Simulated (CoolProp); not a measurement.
A single-stage vapour-compression cycle with the fluid: evaporating at 195.15 K (dew point), condensing at 218.15 K (bubble point), superheat 8 K, subcooling 0 K, compressor efficiency 0.65, no pressure losses. The same conditions are run with several fluids, on thermodynamics alone (safety and materials aside).

Model: reference Helmholtz-energy equation of state of each fluid (CHF3 (R23): Penoncello 2003; nitrous oxide: Lemmon 2006; hydrogen chloride: Thol 2018; R143a: Lemmon and Jacobsen 2000; CH3F (R41): Lemmon 2006; ethylene: Smukala 2000), in CoolProp.

```csv
fluid,cooling COP,pressure ratio,discharge temperature (K),refrigerating effect (kJ/kg),volumetric capacity (kJ/m³)
CHF3 (R23),4.81,3.06,272.8,212,1170
nitrous oxide,4.75,2.91,289.1,328,1620
hydrogen chloride,4.71,2.91,310.1,404,1340
R143a,4.99,3.84,260.8,223,202
CH3F (R41),4.78,3.05,292.8,448,968
ethylene,4.70,2.42,268.9,393,2610
```
